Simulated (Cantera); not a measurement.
Feed: 1 mol C₂H₆, 0.023 mol O₂, 11 mol N₂, held at 0.100 bar.

These are equilibrium values from Cantera (NASA tables, ideal gas, pure condensed phases), not measurements of a reactor. Candidate condensed phases: C, C₆H₆, C₇H₈, C₈H₁₈, H₂O; 136 gas species. Equilibrium is a limit: real reactors are often held back by kinetics, nucleation or transport.

### Question
At 1123 K, list the 5 most abundant gas species with their mole fractions, and the condensed phases.

### Answer
N₂ 0.783, H₂ 0.213, CO 0.00327, CH₄ 0.000134, HCN 1.22e-5. Condensed: C(graphite).
